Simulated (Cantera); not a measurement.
Source: NASA polynomial tables (part measured, part estimated), evaluated in Cantera. Values are per mole of reaction as written; species without (g) are pure solids or liquids, kept so even where they would boil at 1 bar.

### Question
Between 300 and 925 K, where is each reaction favourable under standard conditions?
- 3 HgO + 2 NH3(g) = 3 H2O(g) + 2 N(g) + 3 Hg(g)

### Answer
- 3 HgO + 2 NH3(g) = 3 H2O(g) + 2 N(g) + 3 Hg(g): ΔG° is 528 kJ at 300 K and 36 kJ at 925 K; it stays positive (K < 1). ΔH° is 745 kJ and ΔS° 766 J/K at 925 K.
